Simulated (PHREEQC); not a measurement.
PHREEQC input (ion-association model, phreeqc.dat):

```
SOLUTION 1
  temp 20
  units mmol/kgw
  pH 7 charge
  C(4) 8.8
  K 17.88
  S(6) 0.14
  B 1.6
END
```

Output:

```
Initial solution 1.

-----------------------------Solution composition------------------------------

	Elements           Molality       Moles

	B                 1.600e-03   1.600e-03
	C(4)              8.800e-03   8.800e-03
	K                 1.788e-02   1.788e-02
	S(6)              1.400e-04   1.400e-04

----------------------------Description of solution----------------------------

                                       pH  =  10.726      Charge balance
                                       pe  =   4.000
    Specific Conductance (µS/cm,  20°C)  = 1914
                        Density (g/cm³)  =   0.99937
                               Volume (L)  =   1.00197
                        Activity of water  =   1.000
                 Ionic strength (mol/kgw)  =   2.483e-02
                       Mass of water (kg)  =   1.000e+00
                 Total alkalinity (eq/kg)  =   1.760e-02
                       Total CO2 (mol/kg)  =   8.800e-03
                       Temperature (°C)  =  20.00
                  Electrical balance (eq)  =   7.481e-18
 Percent error, 100*(Cat-|An|)/(Cat+|An|)  =   0.00
                               Iterations  =   9
                                  Total H  = 1.110181e+02
                                  Total O  = 5.553840e+01

----------------------------Distribution of species----------------------------

                                               Log       Log       Log    mole V
   Species          Molality    Activity  Molality  Activity     Gamma  cm³/mol

   OH-             4.256e-04   3.644e-04    -3.371    -3.438    -0.067     -4.19
   H+              2.128e-11   1.878e-11   -10.672   -10.726    -0.054      0.00
   H2O             5.551e+01   9.995e-01     1.744    -0.000     0.000     18.05
B             1.600e-03
   H2BO3-          1.552e-03   1.336e-03    -2.809    -2.874    -0.065     (0)
   H3BO3           4.758e-05   4.785e-05    -4.323    -4.320     0.002     38.83
C(4)          8.800e-03
   CO3-2           6.822e-03   3.843e-03    -2.166    -2.415    -0.249     -5.27
   HCO3-           1.978e-03   1.714e-03    -2.704    -2.766    -0.062     24.45
   CO2             7.712e-08   7.756e-08    -7.113    -7.110     0.002     34.19
   (CO2)2          9.263e-17   9.316e-17   -16.033   -16.031     0.002     68.37
H(0)          5.222e-33
   H2              2.611e-33   2.626e-33   -32.583   -32.581     0.002     28.61
K             1.788e-02
   K+              1.787e-02   1.531e-02    -1.748    -1.815    -0.067      8.94
   KSO4-           8.331e-06   7.218e-06    -5.079    -5.142    -0.062     34.08
O(0)          2.744e-29
   O2              1.372e-29   1.380e-29   -28.863   -28.860     0.002     29.98
S(6)          1.400e-04
   SO4-2           1.317e-04   7.331e-05    -3.881    -4.135    -0.254     14.25
   KSO4-           8.331e-06   7.218e-06    -5.079    -5.142    -0.062     34.08
   HSO4-           1.397e-13   1.203e-13   -12.855   -12.920    -0.065     40.02

------------------------------Saturation indices-------------------------------

  Phase               SI** log IAP   log K(293 K,   1 atm)

  CO2(g)           -5.70     -7.11   -1.41  CO2
  H2(g)           -29.49    -32.58   -3.09  H2
  H2O(g)           -1.63     -0.00    1.63  H2O
  O2(g)           -26.01    -28.86   -2.85  O2

**For a gas, SI = log10(fugacity). Fugacity = pressure * phi / 1 atm.
  For ideal gases, phi = 1.
```

This is a speciation only: nothing precipitates in the calculation. Rows of some solids may be left out of the saturation table. The pe isn't typed and stays at its default of 4, so the indices of metals, sulfur and redox gases mean little. The printed conductance leaves out ions that have no diffusion coefficient in the database.
